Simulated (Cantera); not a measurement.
Cantera with NASA thermochemical tables; ideal gases at 1 bar, condensed phases pure. Values are per mole of reaction as written; species without (g) are pure solids or liquids, kept so even where they would boil at 1 bar.

7 NO(g) + CrN → CrO3(g) + 4 N2O(g)

```csv
T (K),ΔH° (kJ),ΔS° (J/K),ΔG° (kJ),log10 K
398,[?],[?],[?],[?]
598,-494.0,-381.8,-265.6,23.20
798,[?],[?],[?],[?]
998,[?],[?],[?],[?]
1198,[?],[?],[?],[?]
1398,-488.2,-376.4,38.0,-1.42
```

Complete the blanks.


- 398, ΔH° (kJ): -491.7
- 398, ΔS° (J/K): -376.8
- 398, ΔG° (kJ): -341.7
- 398, log10 K: 44.84
- 798, ΔH° (kJ): -493.6
- 798, ΔS° (J/K): -381.3
- 798, ΔG° (kJ): -189.3
- 798, log10 K: 12.39
- 998, ΔH° (kJ): -492.1
- 998, ΔS° (J/K): -379.7
- 998, ΔG° (kJ): -113.2
- 998, log10 K: 5.92
- 1198, ΔH° (kJ): -490.3
- 1198, ΔS° (J/K): -378.0
- 1198, ΔG° (kJ): -37.4
- 1198, log10 K: 1.63
